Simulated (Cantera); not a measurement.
Input (Python, Cantera) and output of one run.

```python
import numpy as np
import cantera as ct

gas_names = """
    Br Br2 H HBr H2 Si SiBr SiBr2 SiBr3 SiBr4 SiH SiHBr3 SiH2 SiH2Br2 SiH3 SiH3Br SiH4 Si2 Si3
""".split()
cond_names = """
    Br2(cr) Br2(L) Si(cr) Si(L)
""".split()


def load(file, names, dense=False):
    # The tables refer to 1 bar. Condensed volumes are neglected.
    table = {s.name: s for s in ct.Species.list_from_file(file)}
    out = []
    for n in names:
        d = dict(table[n].input_data)
        d["thermo"] = dict(d["thermo"], **{"reference-pressure": 1e5})
        if dense:
            d["equation-of-state"] = {"model": "constant-volume", "density": "1e6 g/cm^3"}
        out.append(ct.Species.from_dict(d))
    return out


gas = ct.Solution(thermo="ideal-gas", species=load("nasa_gas.yaml", gas_names))
cond = {s.name: ct.Solution(thermo="fixed-stoichiometry", species=[s], name=s.name)
        for s in load("nasa_condensed.yaml", cond_names, dense=True)}
atoms = {
    'Si': {'Si': 1},
    'HBr': {'H': 1, 'Br': 1},
}
top_T = {}  # K; cautious upper limits of use, not melting points


def equilibrate(T, P, feed):
    n = {}
    for name, mol in feed.items():
        for a, k in atoms[name].items():
            n[a] = n.get(a, 0.0) + k * mol
    gas.TPX = T, P, n
    mass = sum(n.values()) * gas.mean_molecular_weight
    gas.equilibrate("TP")
    valid = [c for c in cond.values() if c.min_temp <= T <= top_T.get(c.name, c.max_temp)]
    mix = ct.Mixture([(gas, mass / gas.mean_molecular_weight)] + [(c, 0.0) for c in valid])
    mix.T, mix.P = T, P
    mix.equilibrate("TP", solver="vcs", rtol=1e-11, max_steps=5000)
    return mix


results = []
feed = {'Si': 1, 'HBr': 4.3}  # mol
T = 1498  # K
P = 1000  # Pa
mix = equilibrate(T, P, feed)
results.append((T, P, feed, dict(zip(mix.species_names, mix.species_moles))))
x = sorted(zip(gas.X, gas.species_names), reverse=True)
print(f"T = {T:g} K  P = {P:g} Pa  gas = {mix.phase_moles(0):.4g} mol")
print("   x: " + "  ".join(f"{s} {v:.3e}" for v, s in x if v > 1e-06))
print("   condensed (mol): " + ("  ".join(f"{mix.phase(i).name} {mix.phase_moles(i):.4g}"
      for i in range(1, mix.n_phases) if mix.phase_moles(i) > 1e-12) or "none"))
```

Result:

```
T = 1498 K  P = 1000 Pa  gas = 4.263 mol
   x: HBr 4.891e-01  H2 2.595e-01  SiBr2 2.120e-01  Br 1.671e-02  SiBr3 1.110e-02  SiBr4 1.107e-02  SiHBr3 3.777e-04  H 8.754e-05  Br2 3.189e-05  SiBr 2.770e-05  SiH2Br2 6.191e-06
   condensed (mol): none
```

Method: chemical equilibrium by Gibbs-energy minimisation in Cantera with the NASA 1993 tables (ideal gas, pure condensed phases). The tables' values for SiBr3, SiBr are old estimates; treat these amounts as uncertain.
